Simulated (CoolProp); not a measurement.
A single-stage vapour-compression cycle with the fluid: evaporating at 240.15 K (dew point), condensing at 270.15 K (bubble point), superheat 2 K, subcooling 5 K, compressor efficiency 0.85, no pressure losses. The same conditions are run with several fluids, on thermodynamics alone (safety and materials aside).

Computed with CoolProp (reference Helmholtz-energy equation of state of each fluid (R124: de Vries 1995; isobutene: Lemmon 2005; R410A: Lemmon 2003; R152A: Outcalt 1996; CH3F (R41): Lemmon 2006; R1234ze(E): Thol 2016)). Blends and air are pseudo-pure fits.

```json
[
 {"fluid": "R124", "cooling COP": "6.30", "pressure ratio": "3.80", "discharge temperature (K)": "280.3", "refrigerating effect (kJ/kg)": "150", "volumetric capacity (kJ/m³)": "399"},
 {"fluid": "isobutene", "cooling COP": "6.35", "pressure ratio": "3.67", "discharge temperature (K)": "284.0", "refrigerating effect (kJ/kg)": "364", "volumetric capacity (kJ/m³)": "333"},
 {"fluid": "R410A", "cooling COP": "6.11", "pressure ratio": "3.06", "discharge temperature (K)": "296.0", "refrigerating effect (kJ/kg)": "222", "volumetric capacity (kJ/m³)": "2060"},
 {"fluid": "R152A", "cooling COP": "6.29", "pressure ratio": "3.54", "discharge temperature (K)": "295.6", "refrigerating effect (kJ/kg)": "299", "volumetric capacity (kJ/m³)": "677"},
 {"fluid": "CH3F (R41)", "cooling COP": "5.82", "pressure ratio": "2.54", "discharge temperature (K)": "307.2", "refrigerating effect (kJ/kg)": "358", "volumetric capacity (kJ/m³)": "5200"},
 {"fluid": "R1234ze(E)", "cooling COP": "6.27", "pressure ratio": "3.67", "discharge temperature (K)": "279.3", "refrigerating effect (kJ/kg)": "173", "volumetric capacity (kJ/m³)": "530"}
]
```
